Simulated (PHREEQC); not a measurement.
Na2HPO4 is added in steps, without added water, to 1 kg of water holding 80 mmol/kgw ZnCl2, at 25 °C. Oxygen is held at 0.21 atm. The system is closed to CO2. Solids allowed: Zn(OH)2-a, Zn5(OH)8Cl2, Zn3(PO4)2:4w, Halite. Others were left out.

Base run: PHREEQC, ion-association model, wateq4f.dat. Each further column changes one thing. The table gives pH.

| Na2HPO4 added (mol) | base | ZnCl2 replaced by (CH3)4NCl at the same molality | ZnCl2 from 0.08 to 0.04 mol/kgw | no solid may form |
|---|---|---|---|---|
| 0 | 5.04 | 6.99 | 5.21 | 5.04 |
| 0.02 | 4.14 | 9.23 | 4.36 | 7.47 |
| 0.05 | 4.08 | 9.20 | 4.89 | 7.68 |
| 0.07 | 4.15 | 9.18 | 6.60 | 7.75 |
| 0.09 | 4.35 | 9.15 | 6.90 | 7.80 |
| 0.11 | 5.59 | 9.13 | 7.06 | 7.84 |
| 0.14 | 6.50 | 9.11 | 7.20 | 7.89 |
| 0.16 | 6.68 | 9.09 | 7.27 | 7.92 |

H3PO4, which wateq4f.dat lacks, is added to it with the constant of phreeqc.dat. The database has no phosphate complexes of Zn. (CH3)4N+ isn't in the database: it is added as a free cation with an ion size of 4 Å. In at least one series the solution becomes supersaturated in solids that the run did not let form, among them Zn(OH)2-a, Zn5(OH)8Cl2, Zn3(PO4)2:4w. Solids allowed in the column 'ZnCl2 replaced by (CH3)4NCl at the same molality': Halite.
